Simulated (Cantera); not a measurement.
Feed: 1 mol C₂H₂, 0.56 mol O₂, 14 mol N₂, 5.4 mol H₂, at 1.00 bar.

Cantera equilibrium calculation (NASA polynomials, part measured and part estimated; ideal gas, pure solids and liquids). Candidate condensed phases: C, C₆H₆, C₇H₈, C₈H₁₈, H₂O; 136 gas species. Equilibrium is a limit: real reactors are often held back by kinetics, nucleation or transport.

Question: What share of the C ends up in condensed phases as a function of T (K), at 573, 673, 773, 873, 973, 1073, 1173, 1273?

Answer: 
| T (K) | C condensed (%) | as |
|---|---|---|
| 573 | 0.0 | - |
| 673 | 0.0 | - |
| 773 | 30.8 | C(graphite) |
| 873 | 45.9 | C(graphite) |
| 973 | 43.2 | C(graphite) |
| 1073 | 42.3 | C(graphite) |
| 1173 | 42.8 | C(graphite) |
| 1273 | 43.3 | C(graphite) |
